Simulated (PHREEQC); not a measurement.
PHREEQC input (ion-association model, wateq4f.dat):

```
SOLUTION 1
  temp 70
  units mol/kgw
  pH 7 charge
  C(4) 0.0028
  Li 0.0024
  Na 0.00328
  Cl 8e-05
END
```

Output (species under 1e-12 mol/kgw left out):

```
Initial solution 1.

-----------------------------Solution composition------------------------------

	Elements           Molality       Moles

	C(4)              2.800e-03   2.800e-03
	Cl                8.000e-05   8.000e-05
	Li                2.400e-03   2.400e-03
	Na                3.280e-03   3.280e-03

----------------------------Description of solution----------------------------

                                       pH  =   9.913      Charge balance
                                       pe  =   4.000
                        Activity of water  =   1.000
                 Ionic strength (mol/kgw)  =   6.479e-03
                       Mass of water (kg)  =   1.000e+00
                 Total alkalinity (eq/kg)  =   5.600e-03
                       Total CO2 (mol/kg)  =   2.800e-03
                       Temperature (°C)  =  70.00
                  Electrical balance (eq)  =  -7.965e-15
 Percent error, 100*(Cat-|An|)/(Cat+|An|)  =  -0.00
                               Iterations  =   9
                                  Total H  = 1.110152e+02
                                  Total O  = 5.551600e+01

----------------------------Distribution of species----------------------------

                                               Log       Log       Log    mole V
   Species          Molality    Activity  Molality  Activity     Gamma  cm³/mol

   OH-             1.387e-03   1.262e-03    -2.858    -2.899    -0.041     (0)
   H+              1.327e-10   1.221e-10    -9.877    -9.913    -0.036      0.00
   H2O             5.551e+01   9.998e-01     1.744    -0.000     0.000     18.43
C(4)          2.800e-03
   HCO3-           1.385e-03   1.265e-03    -2.859    -2.898    -0.039     (0)
   CO3-2           1.107e-03   7.715e-04    -2.956    -3.113    -0.157     (0)
   NaCO3-          3.062e-04   2.798e-04    -3.514    -3.553    -0.039     (0)
   NaHCO3          1.925e-06   1.928e-06    -5.716    -5.715     0.001     (0)
   CO2             3.139e-07   3.144e-07    -6.503    -6.503     0.001     (0)
Cl            8.000e-05
   Cl-             8.000e-05   7.280e-05    -4.097    -4.138    -0.041     (0)
Li            2.400e-03
   Li+             2.400e-03   2.196e-03    -2.620    -2.658    -0.039     (0)
Na            3.280e-03
   Na+             2.972e-03   2.710e-03    -2.527    -2.567    -0.040     (0)
   NaCO3-          3.062e-04   2.798e-04    -3.514    -3.553    -0.039     (0)
   NaHCO3          1.925e-06   1.928e-06    -5.716    -5.715     0.001     (0)

------------------------------Saturation indices-------------------------------

  Phase               SI** log IAP   log K(343 K,   1 atm)

  CO2(g)           -4.66     -6.50   -1.85  CO2
  H2(g)           -27.83    -31.15   -3.32  H2
  H2O(g)           -0.50     -0.00    0.50  H2O
  Halite           -8.38     -6.70    1.67  NaCl
  Nahcolite        -5.27     -5.46   -0.19  NaHCO3
  Natron           -8.45     -8.25    0.20  Na2CO3:10H2O
  O2(g)           -14.38    -17.47   -3.09  O2
  Thermonatrite    -8.10     -8.25   -0.14  Na2CO3:H2O
  Trona           -11.19    -13.71   -2.53  NaHCO3:Na2CO3:2H2O

**For a gas, SI = log10(fugacity). Fugacity = pressure * phi / 1 atm.
  For ideal gases, phi = 1.
```

No solid was allowed to form. At this temperature some constants are extrapolated from 25 °C, and those without enthalpy data are left unchanged. Rows of some solids may be left out of the saturation table. The pe isn't typed and stays at its default of 4, so the indices of metals, sulfur and redox gases mean little. Solids whose constants lack an enthalpy keep their 25 °C log K in the table.
